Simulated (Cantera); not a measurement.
A closed system holds: 1 mol n-butane, 0.63 mol NH₃, 1.3 mol H₂, 0.35 mol O₂, at 2223 K and 133 Pa.

Method: chemical equilibrium by Gibbs-energy minimisation in Cantera with the NASA 1993 tables (ideal gas, pure condensed phases). Candidate condensed phases: C, C₆H₆, C₇H₈, C₈H₁₈, H₂O; 136 gas species. Equilibrium is a limit: real reactors are often held back by kinetics, nucleation or transport.

Base state: H₂ 0.731, H 0.150, CO 0.0784, N₂ 0.0325, HCN 0.00501, C₂H₂ (acetylene) 0.00212, HNC 0.000409, CN 3.81e-5 (mole fractions); condensed: C(graphite).

Question: What changes in the equilibrium state with this change: temperature from 2223 K to 1675 K?

Answer: 
| species | before | after |
|---|---|---|
| H₂ | 0.731 | 0.874 |
| CO | 0.0784 | 0.0846 |
| N₂ | 0.0325 | 0.0378 |
| H | 0.150 | 0.00297 |
| C₂H | 1.61e-5 | <1e-9 |
| CN | 3.81e-5 | 1.88e-8 |
| C₂H₂ (acetylene) | 0.00212 | 5.08e-5 |
| C(graphite), mol | 3.21 | 3.29 |

Question: What changes in the equilibrium state with this change: n-butane replaced by acetone?

Answer: 
```tsv
species	before	after
H₂	0.731	0.601
CO	0.0784	0.218
H	0.150	0.136
N₂	0.0325	0.0378
C₂H₂ (acetylene)	0.00212	0.00174
C₂H	1.61e-5	1.46e-5
C(graphite), mol	3.21	1.23
```
The feed counts by its element totals alone.

Question: What changes in the equilibrium state with this change: NH₃ from 0.63 to 0.11 mol?

Answer: 
```
species             before     after
----------------  --------  --------
H₂                   0.731     0.748
H                    0.150     0.152
CO                  0.0784    0.0896
N₂                  0.0325   0.00587
CN                 3.81e-5   1.62e-5
HNC               0.000409  0.000176
C(graphite), mol      3.21      3.25
```
